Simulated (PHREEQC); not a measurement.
PHREEQC input (ion-association model, wateq4f.dat):

```
SOLUTION 1
  temp 25
  units mmol/kgw
  pH 7 charge
  S(-2) 10
  Na 10
END
```

Output (species under 1e-12 mol/kgw left out):

```
Initial solution 1.

-----------------------------Solution composition------------------------------

	Elements           Molality       Moles

	Na                1.000e-02   1.000e-02
	S(-2)             1.000e-02   1.000e-02

----------------------------Description of solution----------------------------

                                       pH  =   9.394      Charge balance
                                       pe  =   4.000
                        Activity of water  =   1.000
                 Ionic strength (mol/kgw)  =   1.000e-02
                       Mass of water (kg)  =   1.000e+00
                 Total alkalinity (eq/kg)  =   1.000e-02
                       Temperature (°C)  =  25.00
                  Electrical balance (eq)  =   2.808e-16
 Percent error, 100*(Cat-|An|)/(Cat+|An|)  =   0.00
                               Iterations  =   8
                                  Total H  = 1.110225e+02
                                  Total O  = 5.550624e+01

----------------------------Distribution of species----------------------------

                                               Log       Log       Log    mole V
   Species          Molality    Activity  Molality  Activity     Gamma  cm³/mol

   OH-             2.755e-05   2.480e-05    -4.560    -4.606    -0.046     (0)
   H+              4.419e-10   4.036e-10    -9.355    -9.394    -0.039      0.00
   H2O             5.551e+01   9.997e-01     1.744    -0.000     0.000     18.07
Na            1.000e-02
   Na+             1.000e-02   9.029e-03    -2.000    -2.044    -0.044     (0)
S(-2)         1.000e-02
   HS-             9.964e-03   8.968e-03    -2.002    -2.047    -0.046     (0)
   H2S             3.157e-05   3.164e-05    -4.501    -4.500     0.001     (0)
   S-2             4.018e-06   2.684e-06    -5.396    -5.571    -0.175     (0)

------------------------------Saturation indices-------------------------------

  Phase               SI** log IAP   log K(298 K,   1 atm)

  H2(g)           -26.79    -29.94   -3.15  H2
  H2O(g)           -1.51     -0.00    1.51  H2O
  H2S(g)           -3.50     -4.50   -1.00  H2S
  O2(g)           -29.61    -32.50   -2.89  O2
  Sulfur           17.45      2.43  -15.03  S

**For a gas, SI = log10(fugacity). Fugacity = pressure * phi / 1 atm.
  For ideal gases, phi = 1.
```

This is a speciation only: nothing precipitates in the calculation. The polysulfide entries of wateq4f.dat were taken out for this run. Rows of some solids may be left out of the saturation table. The pe isn't typed and stays at its default of 4, so the indices of metals, sulfur and redox gases mean little.
